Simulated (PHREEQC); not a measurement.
Part of a PHREEQC output (ion-association model, phreeqc.dat) (species under 1e-09 mol/kgw left out):

```
Initial solution 1.

-----------------------------Solution composition------------------------------

	Elements           Molality       Moles

	Al                8.700e-02   8.700e-02
	Cl                2.750e-01   2.750e-01
	Mn(2)             5.500e-05   5.500e-05
	S(6)              5.500e-05   5.500e-05

----------------------------Description of solution----------------------------

                                       pH  =   1.970      Charge balance
                                       pe  =   4.000
    Specific Conductance (µS/cm,  20°C)  = 21343
                        Density (g/cm³)  =   1.00868
                               Volume (L)  =   1.00341
                        Activity of water  =   0.994
                 Ionic strength (mol/kgw)  =   5.359e-01
                       Mass of water (kg)  =   1.000e+00
                 Total alkalinity (eq/kg)  =  -1.400e-02
                       Temperature (°C)  =  20.00
                  Electrical balance (eq)  =   3.912e-09
 Percent error, 100*(Cat-|An|)/(Cat+|An|)  =   0.00
                               Iterations  =  13
                                  Total H  = 1.110265e+02
                                  Total O  = 5.550646e+01

----------------------------Distribution of species----------------------------

                                               Log       Log       Log    mole V
   Species          Molality    Activity  Molality  Activity     Gamma  cm³/mol

   H+              1.402e-02   1.070e-02    -1.853    -1.970    -0.117      0.00
   H2O             5.551e+01   9.936e-01     1.744    -0.003     0.000     18.05
Al            8.700e-02
   Al+3            8.693e-02   7.663e-03    -1.061    -2.116    -1.055    -40.10
   AlSO4+          4.645e-05   3.083e-05    -4.333    -4.511    -0.178     (0)
   AlOH+2          2.247e-05   5.086e-06    -4.648    -5.294    -0.645    -26.53
   AlHSO4+2        9.512e-08   2.809e-08    -7.022    -7.552    -0.530     (0)
   Al(OH)2+        3.421e-09   2.360e-09    -8.466    -8.627    -0.161     (0)
   Al(SO4)2-       1.949e-09   1.294e-09    -8.710    -8.888    -0.178     (0)
Cl            2.750e-01
   Cl-             2.750e-01   1.780e-01    -0.561    -0.749    -0.189     18.53
   MnCl+           1.137e-05   7.717e-06    -4.944    -5.113    -0.168     -4.17
   MnCl2           5.301e-07   5.997e-07    -6.276    -6.222     0.054     92.48
   MnCl3-          4.333e-08   2.941e-08    -7.363    -7.532    -0.168     45.42
Mn(2)         5.500e-05
   Mn+2            4.305e-05   1.064e-05    -4.366    -4.973    -0.607    -16.71
   MnCl+           1.137e-05   7.717e-06    -4.944    -5.113    -0.168     -4.17
   MnCl2           5.301e-07   5.997e-07    -6.276    -6.222     0.054     92.48
   MnCl3-          4.333e-08   2.941e-08    -7.363    -7.532    -0.168     45.42
   MnSO4           2.062e-09   2.333e-09    -8.686    -8.632     0.054     24.92
S(6)          5.500e-05
   AlSO4+          4.645e-05   3.083e-05    -4.333    -4.511    -0.178     (0)
   SO4-2           6.728e-06   1.359e-06    -5.172    -5.867    -0.695     16.32
   HSO4-           1.724e-06   1.271e-06    -5.763    -5.896    -0.132     40.50
   AlHSO4+2        9.512e-08   2.809e-08    -7.022    -7.552    -0.530     (0)
   MnSO4           2.062e-09   2.333e-09    -8.686    -8.632     0.054     24.92
   Al(SO4)2-       1.949e-09   1.294e-09    -8.710    -8.888    -0.178     (0)

------------------------------Saturation indices-------------------------------

  Phase               SI** log IAP   log K(293 K,   1 atm)

  Al(OH)3(a)       -7.34      3.79   11.13  Al(OH)3
  Gibbsite         -4.61      3.79    8.40  Al(OH)3
  H2(g)           -11.98    -15.07   -3.09  H2
  H2O(g)           -1.64     -0.00    1.63  H2O
  Hausmannite     -53.46      8.83   62.29  Mn3O4
  Manganite       -20.41      4.93   25.34  MnOOH
  O2(g)           -61.03    -63.89   -2.85  O2
  Pyrochroite     -16.24     -1.04   15.20  Mn(OH)2
  Pyrolusite      -31.29     10.90   42.19  MnO2:H2O

**For a gas, SI = log10(fugacity). Fugacity = pressure * phi / 1 atm.
  For ideal gases, phi = 1.
```

Task: What share of the Mn does its main species hold, and what mean charge does dissolved Mn carry?

Result: Mn+2 holds 78 % of the Mn; over all its species the charge per Mn is 1.77.

No solid was allowed to form. Species that the database lacks are ignored. Rows of some solids may be left out of the saturation table. The pe isn't typed and stays at its default of 4, so the indices of metals, sulfur and redox gases mean little.
